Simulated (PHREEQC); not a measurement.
# Acid rinse or clean

Dissolve 0.015 mol/kgw HF, 0.0068 mol/kgw CaCl2 and 0.0022 mol/kgw CuCl2 at 25 °C. Closed to the air; pH follows from the charge balance.

The numbers come from PHREEQC with the ion-association model, wateq4f.dat.

Q: Give the saturation index SI = log(IAP/K) of Tenorite (CuO), CuF2:2H2O (CuF2:2H2O), Fluorite (CaF2), before anything precipitates. Which could form?

A: Tenorite -5.48; CuF2:2H2O -3.58; Fluorite +2.97. Supersaturated: Fluorite. (pH 2.54.)

A positive SI says that a solid can form, not how fast.
